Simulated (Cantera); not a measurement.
Cantera run:

```python
import numpy as np
import cantera as ct

gas_names = """
    C CF CF2 CF3 CF4 C2 C2F2 C2F4 C3 C4 C5 F F2
""".split()
cond_names = """
    C(gr)
""".split()


# ... load() reads the species with a 1 bar reference pressure and builds the phases ...
atoms = {
    'C2F6': {'C': 2, 'F': 6},
}
top_T = {'C(gr)': 4500}  # K; cautious upper limits of use, not melting points


# ... equilibrate(T, P, feed) seeds the gas with the atoms and calls Mixture.equilibrate('TP', solver="vcs", rtol=1e-11, max_steps=5000) ...
results = []
feed = {'C2F6': 1}  # mol
T = 1875  # K
P = 82  # Pa
mix = equilibrate(T, P, feed)
results.append((T, P, feed, dict(zip(mix.species_names, mix.species_moles))))
print(gas.report(threshold=1e-06))
for i in range(1, mix.n_phases):
    print(f"{mix.phase(i).name:16s} {mix.phase_moles(i):12.5e} mol")
```

It prints:

```
       temperature   1875 K
          pressure   82 Pa
           density   0.00041645 kg/m^3
  mean mol. weight   79.174 kg/kmol
   phase of matter   gas

                          1 kg             1 kmol
                     ---------------   ---------------
          enthalpy       -8.1446e+06       -6.4483e+08  J
   internal energy       -8.3415e+06       -6.6042e+08  J
           entropy            5868.5        4.6463e+05  J/K
    Gibbs function       -1.9148e+07        -1.516e+09  J
 heat capacity c_p            1191.4             94330  J/K
 heat capacity c_v            1086.4             86015  J/K

                      mass frac. Y      mole frac. X     chem. pot. / RT
                     ---------------   ---------------   ---------------
                CF        5.8366e-05        0.00014902           -29.145
               CF2          0.073465           0.11631           -55.661
               CF3         0.0052055         0.0059724           -82.176
               CF4           0.90635            0.8154           -108.69
              C2F4          2.03e-06         1.607e-06           -111.32
                 F          0.014916          0.062162           -26.516
     [   +7 minor]        3.3237e-07        4.3782e-07

C(gr)             4.25770e-01 mol
```

These are equilibrium values from Cantera (NASA tables, ideal gas, pure condensed phases), not measurements of a reactor. The feed counts by its element totals alone. Gases not in the tables: C2F6 and larger saturated fluorocarbons.
